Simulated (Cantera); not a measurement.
Charge: 1 mol Si2H6, 1.7 mol NO, 0.37 mol O3.

Method: chemical equilibrium by Gibbs-energy minimisation in Cantera with the NASA 1993 tables (ideal gas, pure condensed phases). Candidate condensed phases: H2O, Si, SiO2, Si2N2O, Si3N4; 35 gas species. The feed counts by its element totals alone. Mutual solubility and eutectic melting of coexisting phases are not modelled. The tables hold silica as quartz up to 1696 K and as liquid above; real silica turns to tridymite and cristobalite and melts near 1996 K. Equilibrium is a limit: real reactors are often held back by kinetics, nucleation or transport.

Task: What condenses at these points (T in K, P in Pa): (2023, 100000); (1223, 5); (1123, 710); (2023, 710); (1823, 210); (2023, 17)?

Result: 
| T (K) | P in Pa | condensed phases | Si condensed (%) |
|---|---|---|---|
| 2023 | 100000 | SiO2 + Si2N2O | 75.3 |
| 1223 | 5 | SiO2 + Si2N2O | 100.0 |
| 1123 | 710 | SiO2 + Si2N2O | 100.0 |
| 2023 | 710 | SiO2 | 32.6 |
| 1823 | 210 | SiO2 | 39.5 |
| 2023 | 17 | gas only | 0.0 |
